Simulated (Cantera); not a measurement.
**Ignition delay**

Mixture: 5.98 % C₂H₄, 14.3 % O₂, 79.8 % N₂, equivalence ratio 1.3, at 500000 Pa, adiabatic and at constant pressure. Ignition delay is the time to a rise of 400 K.

Detailed kinetics in Cantera: GRI-Mech 3.0 (53 species, 325 reactions). GRI-Mech 3.0 was tuned for natural gas; its chemistry of ethylene as a main component is partial and can be far from experiment.

```csv
T0 (K),delay (ms)
1025,105
1075,30.0
1125,7.53
1175,1.78
1225,0.480
1275,0.147
1325,0.0533
```

```json
{
 "apparent activation energy between 1225 and 1325 K": "300 kJ/mol"
}
```
